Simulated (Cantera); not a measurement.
Input (Python, Cantera) and output of one run.

```python
import numpy as np
import cantera as ct

gas_names = """
    H HO2 H2 H2O H2O2 O OH O2 O3 Si SiH SiH2 SiH3 SiH4 SiO SiO2 Si2 Si3
""".split()
cond_names = """
    H2O(s) H2O(L) Si(cr) Si(L) SiO2(Lqz) SiO2(hqz) SiO2(L)
""".split()


def load(file, names, dense=False):
    # The tables refer to 1 bar. Condensed volumes are neglected.
    table = {s.name: s for s in ct.Species.list_from_file(file)}
    out = []
    for n in names:
        d = dict(table[n].input_data)
        d["thermo"] = dict(d["thermo"], **{"reference-pressure": 1e5})
        if dense:
            d["equation-of-state"] = {"model": "constant-volume", "density": "1e6 g/cm^3"}
        out.append(ct.Species.from_dict(d))
    return out


gas = ct.Solution(thermo="ideal-gas", species=load("nasa_gas.yaml", gas_names))
cond = {s.name: ct.Solution(thermo="fixed-stoichiometry", species=[s], name=s.name)
        for s in load("nasa_condensed.yaml", cond_names, dense=True)}
atoms = {
    'SiH4': {'Si': 1, 'H': 4},
    'H2O': {'H': 2, 'O': 1},
}
top_T = {}  # K; cautious upper limits of use, not melting points


def equilibrate(T, P, feed):
    n = {}
    for name, mol in feed.items():
        for a, k in atoms[name].items():
            n[a] = n.get(a, 0.0) + k * mol
    gas.TPX = T, P, n
    mass = sum(n.values()) * gas.mean_molecular_weight
    gas.equilibrate("TP")
    valid = [c for c in cond.values() if c.min_temp <= T <= top_T.get(c.name, c.max_temp)]
    mix = ct.Mixture([(gas, mass / gas.mean_molecular_weight)] + [(c, 0.0) for c in valid])
    mix.T, mix.P = T, P
    mix.equilibrate("TP", solver="vcs", rtol=1e-11, max_steps=5000)
    return mix


results = []
feed = {'SiH4': 1, 'H2O': 2.7}  # mol
for P in [5, 21, 85, 350, 1400, 5900, 24000, 100000]:
    for T in [898, 998, 1098, 1198, 1298, 1398, 1498, 1598, 1698, 1798, 1898, 1998]:
        mix = equilibrate(T, P, feed)
        results.append((T, P, feed, dict(zip(mix.species_names, mix.species_moles))))

for T, P, feed, n in results:
    print(f"{T:7g} {P:10.4g}  " + (" + ".join(c for c in cond_names if n.get(c, 0) > 1e-12) or "gas only"))
```

Output:

```
    898          5  SiO2(hqz)
    998          5  SiO2(hqz)
   1098          5  SiO2(hqz)
   1198          5  SiO2(hqz)
   1298          5  SiO2(hqz)
   1398          5  SiO2(hqz)
   1498          5  SiO2(hqz)
   1598          5  SiO2(hqz)
   1698          5  SiO2(L)
   1798          5  SiO2(L)
   1898          5  gas only
   1998          5  gas only
    898         21  SiO2(hqz)
    998         21  SiO2(hqz)
   1098         21  SiO2(hqz)
   1198         21  SiO2(hqz)
   1298         21  SiO2(hqz)
   1398         21  SiO2(hqz)
   1498         21  SiO2(hqz)
   1598         21  SiO2(hqz)
   1698         21  SiO2(L)
   1798         21  SiO2(L)
   1898         21  SiO2(L)
   1998         21  gas only
    898         85  SiO2(hqz)
    998         85  SiO2(hqz)
   1098         85  SiO2(hqz)
   1198         85  SiO2(hqz)
   1298         85  SiO2(hqz)
   1398         85  SiO2(hqz)
   1498         85  SiO2(hqz)
   1598         85  SiO2(hqz)
   1698         85  SiO2(L)
   1798         85  SiO2(L)
   1898         85  SiO2(L)
   1998         85  SiO2(L)
    898        350  SiO2(hqz)
    998        350  SiO2(hqz)
   1098        350  SiO2(hqz)
   1198        350  SiO2(hqz)
   1298        350  SiO2(hqz)
   1398        350  SiO2(hqz)
   1498        350  SiO2(hqz)
   1598        350  SiO2(hqz)
   1698        350  SiO2(L)
   1798        350  SiO2(L)
   1898        350  SiO2(L)
   1998        350  SiO2(L)
    898       1400  SiO2(hqz)
    998       1400  SiO2(hqz)
   1098       1400  SiO2(hqz)
   1198       1400  SiO2(hqz)
   1298       1400  SiO2(hqz)
   1398       1400  SiO2(hqz)
   1498       1400  SiO2(hqz)
   1598       1400  SiO2(hqz)
   1698       1400  SiO2(L)
   1798       1400  SiO2(L)
   1898       1400  SiO2(L)
   1998       1400  SiO2(L)
    898       5900  SiO2(hqz)
    998       5900  SiO2(hqz)
   1098       5900  SiO2(hqz)
   1198       5900  SiO2(hqz)
   1298       5900  SiO2(hqz)
   1398       5900  SiO2(hqz)
   1498       5900  SiO2(hqz)
   1598       5900  SiO2(hqz)
   1698       5900  SiO2(L)
   1798       5900  SiO2(L)
   1898       5900  SiO2(L)
   1998       5900  SiO2(L)
    898    2.4e+04  SiO2(hqz)
    998    2.4e+04  SiO2(hqz)
   1098    2.4e+04  SiO2(hqz)
   1198    2.4e+04  SiO2(hqz)
   1298    2.4e+04  SiO2(hqz)
   1398    2.4e+04  SiO2(hqz)
   1498    2.4e+04  SiO2(hqz)
   1598    2.4e+04  SiO2(hqz)
   1698    2.4e+04  SiO2(L)
   1798    2.4e+04  SiO2(L)
   1898    2.4e+04  SiO2(L)
   1998    2.4e+04  SiO2(L)
    898      1e+05  SiO2(hqz)
    998      1e+05  SiO2(hqz)
   1098      1e+05  SiO2(hqz)
   1198      1e+05  SiO2(hqz)
   1298      1e+05  SiO2(hqz)
   1398      1e+05  SiO2(hqz)
   1498      1e+05  SiO2(hqz)
   1598      1e+05  SiO2(hqz)
   1698      1e+05  SiO2(L)
   1798      1e+05  SiO2(L)
   1898      1e+05  SiO2(L)
   1998      1e+05  SiO2(L)
```

These are equilibrium values from Cantera (NASA tables, ideal gas, pure condensed phases), not measurements of a reactor. The tables hold silica as quartz up to 1696 K and as liquid above; real silica turns to tridymite and cristobalite and melts near 1996 K. Gases not in the tables: Si(OH)4.
